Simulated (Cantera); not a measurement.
Source: NASA polynomial tables (part measured, part estimated), evaluated in Cantera. Values are per mole of reaction as written; species without (g) are pure solids or liquids, kept so even where they would boil at 1 bar.

a) 1.333 B + O2(g) → 0.6667 B2O3
b) 4 Li + O2(g) → 2 Li2O
c) 2 Pb + O2(g) → 2 PbO(g)

### Question
Order these by ΔG° at 1650 K, most negative first.

### Answer
b (-757 kJ), a (-587 kJ), c (-55 kJ)
